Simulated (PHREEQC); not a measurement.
Part of a PHREEQC output (ion-association model, phreeqc.dat) (species under 1e-09 mol/kgw left out):

```
Initial solution 1.

-----------------------------Solution composition------------------------------

	Elements           Molality       Moles

	Cl                3.401e-01   3.401e-01
	K                 5.500e-05   5.500e-05
	Mn(2)             4.800e-02   4.800e-02
	S(6)              4.800e-02   4.800e-02
	Zn                1.700e-01   1.700e-01

----------------------------Description of solution----------------------------

                                       pH  =   4.988      Charge balance
                                       pe  =   4.000
    Specific Conductance (µS/cm,  15°C)  = 20990
                        Density (g/cm³)  =   1.02673
                               Volume (L)  =   1.00359
                        Activity of water  =   0.991
                 Ionic strength (mol/kgw)  =   5.363e-01
                       Mass of water (kg)  =   1.000e+00
                 Total alkalinity (eq/kg)  =   5.491e-14
                       Temperature (°C)  =  15.00
                  Electrical balance (eq)  =  -1.567e-10
 Percent error, 100*(Cat-|An|)/(Cat+|An|)  =  -0.00
                               Iterations  =   7
                                  Total H  = 1.110125e+02
                                  Total O  = 5.569823e+01

----------------------------Distribution of species----------------------------

                                               Log       Log       Log    mole V
   Species          Molality    Activity  Molality  Activity     Gamma  cm³/mol

   H+              1.343e-05   1.027e-05    -4.872    -4.988    -0.116      0.00
   H2O             5.551e+01   9.907e-01     1.744    -0.004     0.000     18.03
Cl            3.401e-01
   Cl-             3.083e-01   2.002e-01    -0.511    -0.699    -0.187     18.28
   ZnCl+           1.466e-02   9.517e-03    -1.834    -2.021    -0.188    -26.69
   MnCl+           9.977e-03   6.788e-03    -2.001    -2.168    -0.167     -5.84
   ZnCl2           1.691e-03   1.914e-03    -2.772    -2.718     0.054    124.79
   ZnCl3-          6.224e-04   4.040e-04    -3.206    -3.394    -0.188     12.27
   MnCl2           5.243e-04   5.932e-04    -3.280    -3.227     0.054    100.17
   ZnCl4-2         1.742e-04   3.735e-05    -3.759    -4.428    -0.669    147.43
   MnCl3-          4.807e-05   3.271e-05    -4.318    -4.485    -0.167     45.46
   ZnOHCl          1.575e-05   1.782e-05    -4.803    -4.749     0.054     (0)
K             5.500e-05
   K+              5.389e-05   3.464e-05    -4.269    -4.460    -0.192      9.21
   KSO4-           1.114e-06   7.704e-07    -5.953    -6.113    -0.160     34.38
Mn(2)         4.800e-02
   Mn+2            3.338e-02   8.323e-03    -1.477    -2.080    -0.603    -16.87
   MnCl+           9.977e-03   6.788e-03    -2.001    -2.168    -0.167     -5.84
   MnSO4           4.071e-03   4.606e-03    -2.390    -2.337     0.054     27.69
   MnCl2           5.243e-04   5.932e-04    -3.280    -3.227     0.054    100.17
   MnCl3-          4.807e-05   3.271e-05    -4.318    -4.485    -0.167     45.46
   MnOH+           1.305e-08   8.877e-09    -7.884    -8.052    -0.167     (0)
S(6)          4.800e-02
   ZnSO4           2.022e-02   2.288e-02    -1.694    -1.641     0.054     23.58
   SO4-2           1.858e-02   3.791e-03    -1.731    -2.421    -0.690     15.30
   MnSO4           4.071e-03   4.606e-03    -2.390    -2.337     0.054     27.69
   Zn(SO4)2-2      2.560e-03   7.634e-04    -2.592    -3.117    -0.525    -15.27
   HSO4-           4.158e-06   3.073e-06    -5.381    -5.512    -0.131     40.03
   KSO4-           1.114e-06   7.704e-07    -5.953    -6.113    -0.160     34.38
Zn            1.700e-01
   Zn+2            1.301e-01   2.787e-02    -0.886    -1.555    -0.669    -23.60
   ZnSO4           2.022e-02   2.288e-02    -1.694    -1.641     0.054     23.58
   ZnCl+           1.466e-02   9.517e-03    -1.834    -2.021    -0.188    -26.69
   Zn(SO4)2-2      2.560e-03   7.634e-04    -2.592    -3.117    -0.525    -15.27
   ZnCl2           1.691e-03   1.914e-03    -2.772    -2.718     0.054    124.79
   ZnCl3-          6.224e-04   4.040e-04    -3.206    -3.394    -0.188     12.27
   ZnCl4-2         1.742e-04   3.735e-05    -3.759    -4.428    -0.669    147.43
   ZnOHCl          1.575e-05   1.782e-05    -4.803    -4.749     0.054     (0)
   ZnOH+           1.820e-06   1.345e-06    -5.740    -5.871    -0.131     (0)
   Zn(OH)2         2.885e-09   3.264e-09    -8.540    -8.486     0.054     (0)

------------------------------Saturation indices-------------------------------

  Phase               SI** log IAP   log K(288 K,   1 atm)

  H2(g)           -18.01    -21.08   -3.07  H2
  H2O(g)           -1.77     -0.00    1.77  H2O
  Hausmannite     -21.94     41.65   63.59  Mn3O4
  Manganite        -8.46     16.88   25.34  MnOOH
  O2(g)           -50.75    -53.56   -2.81  O2
  Pyrochroite      -7.31      7.89   15.20  Mn(OH)2
  Pyrolusite      -17.17     25.86   43.04  MnO2:H2O
  Sylvite          -6.01     -5.16    0.85  KCl
  Zn(OH)2(e)       -3.09      8.41   11.50  Zn(OH)2

**For a gas, SI = log10(fugacity). Fugacity = pressure * phi / 1 atm.
  For ideal gases, phi = 1.
```

Question: What share of the K does its main species hold, and what mean charge does dissolved K carry?

Answer: K+ holds 98 % of the K; over all its species the charge per K is 0.96.

No solid was allowed to form. Rows of some solids may be left out of the saturation table. The pe isn't typed and stays at its default of 4, so the indices of metals, sulfur and redox gases mean little. The printed conductance leaves out ions that have no diffusion coefficient in the database. Solids whose constants lack an enthalpy keep their 25 °C log K in the table.
